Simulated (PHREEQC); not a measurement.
Solution (90 °C): 0.088 mol/kgw H2SiF6. Closed to the air; pH follows from the charge balance.

All values are PHREEQC results (ion-association model, wateq4f.dat), not measurements.

### Question
Give the saturation index SI = log(IAP/K) of Quartz (SiO2), Chalcedony (SiO2), before anything precipitates. Which could form?

### Answer
Quartz +1.23; Chalcedony +0.97. Supersaturated: Quartz, Chalcedony. (pH 0.92.)

Constants without temperature data keep their 25 °C values here. SiF6-2 is the database's only silicon fluoride.

A positive SI says that a solid can form, not how fast.
